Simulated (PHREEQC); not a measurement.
Solution (20 °C): 0.059 mol (CH3)4NCl per kg of water. Closed to the air; pH follows from the charge balance.

Model: ion-association model, phreeqc.dat, run in PHREEQC.

Each row changes one thing in this solution. Precipitation was switched off in this run.

| case | pH | ionic strength (mol/kgw) |
|---|---|---|
| as made | 7.07 | 0.0590 |
| temperature from 20 to 45 °C | 6.68 | 0.0590 |
| (CH3)4NCl replaced by CdCl2 at the same molality | 5.51 | 0.0827 |
| 0.091 mol/kgw K3PO4 added | ___ | 0.574 |
| 0.012 mol/kgw Na2SO4 added | 7.14 | ___ |
| (CH3)4NCl replaced by BaCl2 at the same molality | 7.04 | 0.177 |
| (CH3)4NCl from 0.059 to 0.0885 mol/kgw | 7.07 | 0.0885 |

Problem. Complete the blanks.

Solution. 
- 0.091 mol/kgw K3PO4 added, pH: 12.12
- 0.012 mol/kgw Na2SO4 added, ionic strength (mol/kgw): 0.0940

Species that the database lacks are ignored. (CH3)4N+ isn't in the database: it is added as a free cation with an ion size of 4 Å. Away from 25 °C the constants follow the database's enthalpies or fits; those with neither stay at their 25 °C values.
